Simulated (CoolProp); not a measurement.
The fluid at 298.15 K and 0.876 MPa (stagnation) flows isentropically through a choked orifice. The same conditions are run with several fluids, on thermodynamics alone (safety and materials aside).

Values from CoolProp's reference Helmholtz-energy equation of state of each fluid (R1123: Akasaka 2020; fluorine: de Reuck 1990; CHF3 (R23): Penoncello 2003; R410A: Lemmon 2003; hydrogen sulfide: Lemmon 2006). Blends and air are pseudo-pure fits.

Problem. Rank R1123, fluorine, CHF3 (R23), R410A, hydrogen sulfide by throat to inlet pressure ratio, highest first.

Solution. R1123 (0.584), R410A (0.577), CHF3 (R23) (0.566), hydrogen sulfide (0.543), fluorine (0.532)

```json
[
 {"fluid": "R1123", "mass flux (kg/(m² s))": "3340", "throat temperature (K)": "276.7"},
 {"fluid": "fluorine", "mass flux (kg/(m² s))": "2340", "throat temperature (K)": "251.2"},
 {"fluid": "CHF3 (R23)", "mass flux (kg/(m² s))": "3110", "throat temperature (K)": "269.5"},
 {"fluid": "R410A", "mass flux (kg/(m² s))": "3210", "throat temperature (K)": "272.8"},
 {"fluid": "hydrogen sulfide", "mass flux (kg/(m² s))": "2250", "throat temperature (K)": "255.8"}
]
```
